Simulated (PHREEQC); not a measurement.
PHREEQC input (ion-association model, phreeqc.dat):

```
SOLUTION 1
  temp 25
  units mol/kgw
  pH 7 charge
  F 0.1804
  Na 0.0002
  C(4) 1 CO2(g) -3.5
END
```

Output (species under 1e-10 mol/kgw left out):

```
Initial solution 1.

-----------------------------Solution composition------------------------------

	Elements           Molality       Moles

	C(4)              1.072e-05   1.072e-05  Equilibrium with CO2(g)
	F                 1.804e-01   1.804e-01
	Na                2.000e-04   2.000e-04

----------------------------Description of solution----------------------------

                                       pH  =   1.880      Charge balance
                                       pe  =   4.000
    Specific Conductance (µS/cm,  25°C)  = 5181
                        Density (g/cm³)  =   0.99854
                               Volume (L)  =   1.00508
                        Activity of water  =   0.997
                 Ionic strength (mol/kgw)  =   1.485e-02
                       Mass of water (kg)  =   1.000e+00
                 Total alkalinity (eq/kg)  =  -1.802e-01
                       Total CO2 (mol/kg)  =   1.072e-05
                       Temperature (°C)  =  25.00
                  Electrical balance (eq)  =  -4.312e-11
 Percent error, 100*(Cat-|An|)/(Cat+|An|)  =  -0.00
                               Iterations  =  15
                                  Total H  = 1.111926e+02
                                  Total O  = 5.550624e+01

----------------------------Distribution of species----------------------------

                                               Log       Log       Log    mole V
   Species          Molality    Activity  Molality  Activity     Gamma  cm³/mol

   H+              1.465e-02   1.318e-02    -1.834    -1.880    -0.046      0.00
   H2O             5.551e+01   9.968e-01     1.744    -0.001     0.000     18.07
C(4)          1.072e-05
   CO2             1.072e-05   1.076e-05    -4.970    -4.968     0.001     34.43
   HCO3-           4.070e-10   3.618e-10    -9.390    -9.441    -0.051     24.80
F             1.804e-01
   HF              1.599e-01   1.605e-01    -0.796    -0.795     0.001     12.50
   F-              9.200e-03   8.115e-03    -2.036    -2.091    -0.055     -1.23
   HF2-            5.646e-03   4.996e-03    -2.248    -2.301    -0.053     22.15
   NaF             8.219e-07   8.247e-07    -6.085    -6.084     0.001      7.26
Na            2.000e-04
   Na+             1.992e-04   1.766e-04    -3.701    -3.753    -0.052     -1.35
   NaF             8.219e-07   8.247e-07    -6.085    -6.084     0.001      7.26

------------------------------Saturation indices-------------------------------

  Phase               SI** log IAP   log K(298 K,   1 atm)

  CO2(g)           -3.50     -4.97   -1.47  CO2	 Pressure   0.0 atm, phi 1.000
  H2(g)           -11.81    -14.91   -3.10  H2
  H2O(g)           -1.50     -0.00    1.50  H2O
  O2(g)           -59.67    -62.56   -2.89  O2

**For a gas, SI = log10(fugacity). Fugacity = pressure * phi / 1 atm.
  For ideal gases, phi = 1.
```

Precipitation was switched off in this run. Complexes and solids missing from the database can't appear. Rows of some solids may be left out of the saturation table. The pe isn't typed and stays at its default of 4, so the indices of metals, sulfur and redox gases mean little. The printed conductance leaves out ions that have no diffusion coefficient in the database.
